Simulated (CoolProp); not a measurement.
A single-stage vapour-compression cycle with the fluid: evaporating at 256.15 K (dew point), condensing at 306.15 K (bubble point), superheat 8 K, subcooling 2 K, compressor efficiency 0.75, no pressure losses. The same conditions are run with several fluids, on thermodynamics alone (safety and materials aside).

The numbers come from the reference Helmholtz-energy equation of state of each fluid (R1123: Akasaka 2020; n-perfluorobutane: Gao 2022; carbonyl sulfide: Lemmon 2006; R245ca: Zhou 2016; vinyl chloride: Thol 2022; n-butane: Bücker 2006) in CoolProp.

```csv
fluid,cooling COP,pressure ratio,discharge temperature (K),refrigerating effect (kJ/kg),volumetric capacity (kJ/m³)
R1123,2.68,4.04,336.9,122,3300
n-perfluorobutane,2.55,6.45,306.2,55.2,327
carbonyl sulfide,3.10,4.11,377.9,228,2520
R245ca,3.20,9.62,326.4,169,146
vinyl chloride,3.26,5.60,369.5,292,758
n-butane,3.20,6.00,324.8,299,419
```

The compression ends wet for: n-perfluorobutane.
